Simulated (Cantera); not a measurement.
A Cantera script and what it prints.

```python
import numpy as np
import cantera as ct

gas_names = """
    O2 F2
""".split()
cond_names = """
    Cu(cr) CuF2(s) CuO(s) Cu2O(s)
""".split()


# ... load() reads the species with a 1 bar reference pressure and builds the phases ...
species = {s.name: s for s in load("nasa_gas.yaml", gas_names) + load("nasa_condensed.yaml", cond_names)}
T = 700
g = {n: (s.thermo.h(T) - T * s.thermo.s(T)) / (ct.gas_constant * T * np.log(10)) for n, s in species.items()}
valid = cond_names  # the entries whose range holds T


def stable(la, lb):
    # potentials (over RT ln 10) of the two non-metals from log10 p(O2) and log10 p(F2) in bar
    mu = {}
    mu["O"] = (g["O2"] + la) / 2
    mu["F"] = (g["F2"] + lb) / 2
    cost = {}
    for n in valid:
        c = species[n].composition
        cost[n] = (g[n] - sum(c.get(e, 0) * m for e, m in mu.items())) / c["Cu"]
    return min(cost, key=cost.get)


results = []
for lb in [0, -3, -6, -9, -12, -15, -18, -21, -24, -27, -30]:
    row = [stable(la, lb) for la in [-24, -22.6, -21.2, -19.8, -18.4, -16.9, -15.5, -14.1, -12.7, -11.3, -9.9, -8.5, -7.1, -5.6, -4.2, -2.8, -1.4, 0]]
    results.append(row)
    print(f"{lb:6.1f}  " + " ".join(f"{valid.index(n):x}" for n in row))
print("key: " + ", ".join(f"{i:x} {n}" for i, n in enumerate(valid)))
```

Output:

```
   0.0  1 1 1 1 1 1 1 1 1 1 1 1 1 1 1 1 1 1
  -3.0  1 1 1 1 1 1 1 1 1 1 1 1 1 1 1 1 1 1
  -6.0  1 1 1 1 1 1 1 1 1 1 1 1 1 1 1 1 1 1
  -9.0  1 1 1 1 1 1 1 1 1 1 1 1 1 1 1 1 1 1
 -12.0  1 1 1 1 1 1 1 1 1 1 1 1 1 1 1 1 1 1
 -15.0  1 1 1 1 1 1 1 1 1 1 1 1 1 1 1 1 1 1
 -18.0  1 1 1 1 1 1 1 1 1 1 1 1 1 1 1 1 1 1
 -21.0  1 1 1 1 1 1 1 1 1 1 1 1 1 1 1 1 1 1
 -24.0  1 1 1 1 1 1 1 1 1 1 1 1 1 1 1 1 1 1
 -27.0  1 1 1 1 1 1 1 1 1 1 1 1 1 1 1 2 2 2
 -30.0  1 1 1 1 1 1 1 1 1 1 1 2 2 2 2 2 2 2
key: 0 Cu(cr), 1 CuF2(s), 2 CuO(s), 3 Cu2O(s)
```

Standard-state values (1 bar) from the NASA 1993 polynomials, evaluated with Cantera.
